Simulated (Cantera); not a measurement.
Feed: 1 mol TiN, 0.73 mol H2, held at 10.0 Torr.

Cantera equilibrium calculation (NASA polynomials, part measured and part estimated; ideal gas, pure solids and liquids). Candidate condensed phases: Ti, TiN; 10 gas species. TiN: taken at fixed stoichiometry. Kinetics and transport are ignored.

x: gas mole fraction; n: condensed amount in mol.

```
T (K)   x H2      x Ti       x H      x N2       x N      x NH     x NH2  n TiN(s)
-----  -----  --------  --------  --------  --------  --------  --------  --------
1525   1.000   5.65e-9  0.000205   2.80e-9    <1e-12    <1e-12    <1e-12      1.00
1625   0.999         …         …         …    <1e-12    <1e-12    <1e-12      1.00
1725   0.998   7.13e-7   0.00161   3.56e-7    <1e-12    <1e-12  1.37e-12     1.000
1825   0.996   5.35e-6   0.00381   2.67e-6    <1e-12  1.09e-12  7.56e-12     1.000
1925   0.992   3.24e-5   0.00825   1.62e-5  1.02e-11  9.10e-12  3.48e-11     1.000
2025   0.983  0.000164    0.0165   8.20e-5  1.01e-10  6.13e-11  1.37e-10     1.000
2125   0.968  0.000709    0.0309  0.000354  8.04e-10  3.43e-10  4.68e-10     0.999
2225   0.942   0.00268    0.0544   0.00134   5.31e-9   1.63e-9   1.42e-9     0.998
2325   0.896         …         …         …         …         …         …     0.993
2425   0.819    0.0273     0.140    0.0137   1.45e-7   2.39e-8   8.96e-9     0.978
2525   0.685    0.0757     0.201    0.0378   6.19e-7   7.35e-8   1.80e-8     0.930
2625   0.460     0.194     0.249    0.0968   2.37e-6   1.84e-7   2.70e-8     0.758
2725   0.177     0.398     0.227     0.199   7.64e-6   2.98e-7   2.03e-8         0
2825   0.137     0.384     0.286     0.192   1.60e-5   4.52e-7   2.07e-8         0
```

Q: Fill in the missing entries.

A: 
- 1625, x Ti: 7.38e-8
- 1625, x H: 0.000611
- 1625, x N2: 3.68e-8
- 2325, x Ti: 0.00901
- 2325, x H: 0.0902
- 2325, x N2: 0.00450
- 2325, x N: 2.98e-8
- 2325, x NH: 6.70e-9
- 2325, x NH2: 3.80e-9
